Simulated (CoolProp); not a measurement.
The fluid at 287.92 K and 0.0147 MPa is compressed adiabatically to 0.103 MPa with isentropic efficiency 0.75. The same conditions are run with several fluids, on thermodynamics alone (safety and materials aside).

Values from CoolProp's reference Helmholtz-energy equation of state of each fluid (R141b: Lemmon 2006; diethyl ether: Thol 2014; oxygen: Schmidt 1985; R227EA: Lemmon 2016; R236EA: Rui 2013).

Task: Rank R141b, diethyl ether, oxygen, R227EA, R236EA by work (kJ/kg), highest first.

Result: oxygen (258), diethyl ether (88.2), R141b (57.5), R236EA (43.0), R227EA (38.4)

```csv
fluid,final temperature (K),final density (kg/m³)
R141b,362.1,4.08
diethyl ether,342.2,2.77
oxygen,559.7,0.708
R227EA,335.8,6.39
R236EA,338.6,5.68
```

Above 300 K oxygen's equation is extrapolated.
